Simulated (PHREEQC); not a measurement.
Part of a PHREEQC output (ion-association model, phreeqc.dat) (species under 1e-09 mol/kgw left out):

```
Initial solution 1.

-----------------------------Solution composition------------------------------

	Elements           Molality       Moles

	C(4)              1.800e-02   1.800e-02
	K                 1.800e-02   1.800e-02
	Na                7.400e-05   7.400e-05
	S(6)              3.700e-05   3.700e-05

----------------------------Description of solution----------------------------

                                       pH  =   8.354      Charge balance
                                       pe  =   4.000
    Specific Conductance (µS/cm,  11°C)  = 1371
                        Density (g/cm³)  =   1.00084
                               Volume (L)  =   1.00097
                        Activity of water  =   0.999
                 Ionic strength (mol/kgw)  =   1.830e-02
                       Mass of water (kg)  =   1.000e+00
                 Total alkalinity (eq/kg)  =   1.800e-02
                       Total CO2 (mol/kg)  =   1.800e-02
                       Temperature (°C)  =  11.00
                  Electrical balance (eq)  =   6.525e-16
 Percent error, 100*(Cat-|An|)/(Cat+|An|)  =   0.00
                               Iterations  =   7
                                  Total H  = 1.110300e+02
                                  Total O  = 5.556017e+01

----------------------------Distribution of species----------------------------

                                               Log       Log       Log    mole V
   Species          Molality    Activity  Molality  Activity     Gamma  cm³/mol

   OH-             8.299e-07   7.255e-07    -6.081    -6.139    -0.058     -4.82
   H+              4.948e-09   4.427e-09    -8.306    -8.354    -0.048      0.00
   H2O             5.551e+01   9.994e-01     1.744    -0.000     0.000     18.02
C(4)          1.800e-02
   HCO3-           1.761e-02   1.553e-02    -1.754    -1.809    -0.054     23.42
   CO2             1.948e-04   1.956e-04    -3.710    -3.709     0.002     33.72
   CO3-2           1.939e-04   1.174e-04    -3.712    -3.930    -0.218     -6.79
   NaHCO3          6.096e-07   6.122e-07    -6.215    -6.213     0.002      1.80
   NaCO3-          7.658e-08   6.722e-08    -7.116    -7.173    -0.057     -2.69
K             1.800e-02
   K+              1.800e-02   1.574e-02    -1.745    -1.803    -0.058      8.53
   KSO4-           2.036e-06   1.796e-06    -5.691    -5.746    -0.054     33.67
Na            7.400e-05
   Na+             7.331e-05   6.449e-05    -4.135    -4.191    -0.056     -2.25
   NaHCO3          6.096e-07   6.122e-07    -6.215    -6.213     0.002      1.80
   NaCO3-          7.658e-08   6.722e-08    -7.116    -7.173    -0.057     -2.69
   NaSO4-          7.003e-09   6.178e-09    -8.155    -8.209    -0.054     14.81
S(6)          3.700e-05
   SO4-2           3.496e-05   2.098e-05    -4.456    -4.678    -0.222     12.33
   KSO4-           2.036e-06   1.796e-06    -5.691    -5.746    -0.054     33.67
   NaSO4-          7.003e-09   6.178e-09    -8.155    -8.209    -0.054     14.81

------------------------------Saturation indices-------------------------------

  Phase               SI** log IAP   log K(284 K,   1 atm)

  CO2(g)           -2.42     -3.71   -1.28  CO2
  H2(g)           -24.74    -27.79   -3.06  H2
  H2O(g)           -1.88     -0.00    1.88  H2O
  O2(g)           -38.76    -41.53   -2.78  O2

**For a gas, SI = log10(fugacity). Fugacity = pressure * phi / 1 atm.
  For ideal gases, phi = 1.
```

Q: What share of the S does its main species hold, and what mean charge does dissolved S carry?

A: SO4-2 holds 94 % of the S; over all its species the charge per S is -1.94.

This is a speciation only: nothing precipitates in the calculation. Complexes and solids missing from the database can't appear. Constants without temperature data keep their 25 °C values here. Rows of some solids may be left out of the saturation table. The pe isn't typed and stays at its default of 4, so the indices of metals, sulfur and redox gases mean little. Solids whose constants lack an enthalpy keep their 25 °C log K in the table.
